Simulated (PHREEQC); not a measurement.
## Buffer (model solution)

Dissolve 0.0076 mol NaHCO3, 0.66 mol K2HPO4 and 0.067 mol NaCl per kg of water at 25 °C. Closed to the air; pH follows from the charge balance.

Model: ion-association model, wateq4f.dat, run in PHREEQC.

Each row changes one thing in this solution. No solid was allowed to form.

| case | pH | ionic strength (mol/kgw) | K+ (mol/kgw) | HPO4-2 (mol/kgw) | KHPO4- (mol/kgw) | Na+ (mol/kgw) | SI of Nahcolite (NaHCO3) | SI of Natron (Na2CO3:10H2O) |
|---|---|---|---|---|---|---|---|---|
| as made | 8.82 | 1.74 | 1.17 | 0.498 | 0.147 | 0.0637 | -3.15 | -5.35 |
| NaHCO3 from 0.0076 to 0.0038 mol/kgw | 8.87 | 1.74 | 1.17 | 0.498 | 0.147 | 0.0605 | -3.48 | -5.66 |
| temperature from 25 to 70 °C | 8.52 | 1.78 | 1.19 | 0.514 | 0.130 | 0.0642 | ___ | -7.06 |
| NaHCO3 from 0.0076 to 0.00152 mol/kgw | 8.90 | 1.74 | 1.17 | 0.499 | 0.147 | 0.0587 | -3.90 | -6.06 |
| K2HPO4 from 0.66 to 0.594 mol/kgw | 8.82 | 1.59 | 1.06 | 0.455 | 0.125 | 0.0644 | -3.15 | -5.34 |
| K2HPO4 from 0.66 to 0.132 mol/kgw | 8.79 | 0.439 | 0.252 | 0.115 | 0.0119 | 0.0707 | -3.08 | ___ |
| NaCl left out | 8.84 | 1.69 | 1.17 | 0.505 | 0.150 | 0.00647 | -4.13 | -7.31 |
| K2HPO4 from 0.66 to 0.066 mol/kgw | ___ | 0.260 | 0.128 | 0.0592 | 0.00381 | 0.0720 | -3.03 | -5.18 |

**Question.** Fill in the missing entries.

**Answer.** 
- temperature from 25 to 70 °C, SI of Nahcolite (NaHCO3): -3.58
- K2HPO4 from 0.66 to 0.132 mol/kgw, SI of Natron (Na2CO3:10H2O): -5.19
- K2HPO4 from 0.66 to 0.066 mol/kgw, pH: 8.73

The ionic strength passes 0.7 mol/kgw, the rough limit of the ion-association models, in as made; NaHCO3 from 0.0076 to 0.0038 mol/kgw; temperature from 25 to 70 °C; NaHCO3 from 0.0076 to 0.00152 mol/kgw; K2HPO4 from 0.66 to 0.594 mol/kgw; NaCl left out. H3PO4, which wateq4f.dat lacks, is added to it with the constant of phreeqc.dat. Constants without temperature data keep their 25 °C values here.
